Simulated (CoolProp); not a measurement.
The fluid at 298.15 K and 0.284 MPa is compressed adiabatically to 1.95 MPa with isentropic efficiency 0.7. The same conditions are run with several fluids, on thermodynamics alone (safety and materials aside).

Model: reference Helmholtz-energy equation of state of each fluid (oxygen: Schmidt 1985; hydrogen chloride: Thol 2018; R1234yf: Lemmon 2022; nitrogen: Span 2000), in CoolProp.

Rank oxygen, hydrogen chloride, R1234yf, nitrogen by work (kJ/kg), highest first.

nitrogen (326), oxygen (283), hydrogen chloride (245), R1234yf (56.2)

| fluid | final temperature (K) | final density (kg/m³) |
|---|---|---|
| oxygen | 593.7 | 12.6 |
| hydrogen chloride | 606.8 | 14.2 |
| R1234yf | 374.6 | 91.7 |
| nitrogen | 607.0 | 10.7 |

Above 300 K oxygen's equation is extrapolated.
